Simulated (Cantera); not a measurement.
What does this Cantera script print?

```python
import numpy as np
import cantera as ct

gas_names = """
    O2 S2
""".split()
cond_names = """
    Fe(a) FeO(s) FeS(c) FeS2(s) Fe2O3(s) Fe2S3O12(s) Fe3O4(s)
""".split()


# ... load() reads the species with a 1 bar reference pressure and builds the phases ...
species = {s.name: s for s in load("nasa_gas.yaml", gas_names) + load("nasa_condensed.yaml", cond_names)}
T = 975
g = {n: (s.thermo.h(T) - T * s.thermo.s(T)) / (ct.gas_constant * T * np.log(10)) for n, s in species.items()}
valid = cond_names  # the entries whose range holds T


def stable(la, lb):
    # potentials (over RT ln 10) of the two non-metals from log10 p(O2) and log10 p(S2) in bar
    mu = {}
    mu["O"] = (g["O2"] + la) / 2
    mu["S"] = (g["S2"] + lb) / 2
    cost = {}
    for n in valid:
        c = species[n].composition
        cost[n] = (g[n] - sum(c.get(e, 0) * m for e, m in mu.items())) / c["Fe"]
    return min(cost, key=cost.get)


results = []
for lb in [1, -1.6, -4.2, -6.8, -9.4, -12, -14.6, -17.2, -19.8, -22.4, -25]:
    row = [stable(la, lb) for la in [-41, -38.3, -35.5, -32.8, -30.1, -27.3, -24.6, -21.9, -19.1, -16.4, -13.7, -10.9, -8.2, -5.5, -2.7, 0]]
    results.append(row)
    print(f"{lb:6.1f}  " + " ".join(f"{valid.index(n):x}" for n in row))
print("key: " + ", ".join(f"{i:x} {n}" for i, n in enumerate(valid)))
```

Output:

```
   1.0  3 3 3 3 3 3 3 3 3 3 3 5 5 5 5 5
  -1.6  2 2 2 2 2 2 2 2 2 2 6 4 5 5 5 5
  -4.2  2 2 2 2 2 2 2 2 2 6 6 4 5 5 5 5
  -6.8  2 2 2 2 2 2 2 2 2 6 6 4 5 5 5 5
  -9.4  2 2 2 2 2 2 2 2 1 6 6 4 4 5 5 5
 -12.0  0 0 0 0 0 0 0 1 1 6 6 4 4 5 5 5
 -14.6  0 0 0 0 0 0 0 1 1 6 6 4 4 5 5 5
 -17.2  0 0 0 0 0 0 0 1 1 6 6 4 4 4 5 5
 -19.8  0 0 0 0 0 0 0 1 1 6 6 4 4 4 5 5
 -22.4  0 0 0 0 0 0 0 1 1 6 6 4 4 4 5 5
 -25.0  0 0 0 0 0 0 0 1 1 6 6 4 4 4 5 5
key: 0 Fe(a), 1 FeO(s), 2 FeS(c), 3 FeS2(s), 4 Fe2O3(s), 5 Fe2S3O12(s), 6 Fe3O4(s)
```

Cantera with NASA thermochemical tables; ideal gases at 1 bar, condensed phases pure. FeO, FeS: taken at fixed stoichiometry. Part of the grid cannot be reached: there another gas would pass 10 bar, or a non-metal would condense.
